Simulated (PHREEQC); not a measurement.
Na2SO4 is added in steps, without added water, to 1 kg of water holding 0.0094 mol HF, 0.007 mol NaF, 0.00083 mol H4SiO4 and 0.026 mol H3PO4, at 5 °C. O2 is buffered at 0.21 atm. CO2 from the air is kept out. The run lets SiO2(a), Mirabilite precipitate or redissolve, and no other solid.

Base run: PHREEQC, ion-association model, wateq4f.dat. Each further column changes one thing. The table gives pH.

| Na2SO4 added (mol) | base | diluted 10-fold with water | 0.001 mol/kgw NH3 added | diluted 100-fold with water | no solid may form |
|---|---|---|---|---|---|
| 0 | 2.06 | 2.72 | 2.09 | 3.52 | 2.06 |
| 0.0052 | 2.09 | 2.79 | 2.12 | 3.62 | 2.09 |
| 0.0078 | 2.10 | 2.81 | 2.13 | 3.65 | 2.10 |
| 0.013 | 2.13 | 2.85 | 2.15 | 3.70 | 2.13 |
| 0.0182 | 2.15 | 2.88 | 2.17 | 3.74 | 2.15 |
| 0.0208 | 2.15 | 2.89 | 2.18 | 3.75 | 2.15 |
| 0.026 | 2.17 | 2.91 | 2.19 | 3.78 | 2.17 |
| 0.0312 | 2.18 | 2.93 | 2.20 | 3.81 | 2.18 |
| 0.0338 | 2.19 | 2.94 | 2.21 | 3.82 | 2.19 |
| 0.039 | 2.20 | 2.96 | 2.22 | 3.84 | 2.20 |
| 0.0442 | 2.21 | 2.97 | 2.23 | 3.86 | 2.21 |
| 0.0468 | 2.22 | 2.98 | 2.24 | 3.86 | 2.22 |
| 0.052 | 2.23 | 2.99 | 2.25 | 3.88 | 2.23 |

wateq4f.dat counts part of the HF as a dimer, H2F2, which phreeqc.dat doesn't know; its constant is uncertain. H3PO4, which wateq4f.dat lacks, is added to it with the constant of phreeqc.dat. At this temperature some constants are extrapolated from 25 °C, and those without enthalpy data are left unchanged. SiF6-2 is the database's only silicon fluoride.
